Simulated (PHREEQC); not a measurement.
0.41 mol of Quartz (SiO2) reacts with 1 kg of water at 40 °C by the database's rate law, with 3.7 m² per mol, salt factor 1. O2 is buffered at 0.21 atm. No CO2 enters from the air. Precipitation was switched off in this run.

Equilibrium calculation in PHREEQC: ion-association model, phreeqc.dat.

Task: Predict SI of Quartz at time (s) = 1.50e7, 2.00e7, 3.00e7, 3.50e7.

Result: 
```tsv
time (s)	SI of Quartz
1.50e7	-1.81
2.00e7	-1.69
3.00e7	-1.52
3.50e7	-1.45
```

At this temperature some constants are extrapolated from 25 °C, and those without enthalpy data are left unchanged.
